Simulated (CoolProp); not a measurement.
A single-stage vapour-compression cycle with the fluid: evaporating at 317.15 K (dew point), condensing at 371.15 K (bubble point), superheat 5 K, subcooling 5 K, compressor efficiency 0.75, no pressure losses. The same conditions are run with several fluids, on thermodynamics alone (safety and materials aside).

The numbers come from the reference Helmholtz-energy equation of state of each fluid (R236EA: Rui 2013; R1234ze(E): Thol 2016; R114: Platzer 1990; R124: de Vries 1995; R1224YDZ: Akasaka 2023; dimethyl carbonate: Zhou 2011) in CoolProp. The equations of Platzer and Polt are older, rougher fits.

Task: Rank R236EA, R1234ze(E), R114, R124, R1224YDZ, dimethyl carbonate by cooling COP, highest first.

Result: dimethyl carbonate (3.86), R1224YDZ (3.26), R114 (3.08), R236EA (3.02), R124 (2.90), R1234ze(E) (2.62)

```csv
fluid,pressure ratio,discharge temperature (K),refrigerating effect (kJ/kg),volumetric capacity (kJ/m³)
R236EA,3.95,371.2,82.8,2000
R1234ze(E),3.41,380.9,77.6,3420
R114,3.60,371.2,71.0,1910
R124,3.45,378.5,76.2,3020
R1224YDZ,4.02,372.1,97.3,1630
dimethyl carbonate,7.21,386.8,319,194
```

The compression ends wet for: R236EA; R114.
